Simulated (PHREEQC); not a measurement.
## Phosphoric acid bath

Solution (20 °C): 0.23 mol NaH2PO4, 0.00042 mol HF and 1.5e-05 mol H4SiO4 per kg of water. Closed to the air; pH follows from the charge balance.

Model: ion-association model, phreeqc.dat, run in PHREEQC.

Task: Give the saturation index SI = log(IAP/K) of SiO2(a) (SiO2), Quartz (SiO2), Chalcedony (SiO2), before anything precipitates. Which could form?

Result: SiO2(a) -2.04; Quartz -0.74; Chalcedony -1.18. All of them are undersaturated. (pH 4.29.)

SiF6-2 is the database's only silicon fluoride.

A positive SI says that a solid can form, not how fast.
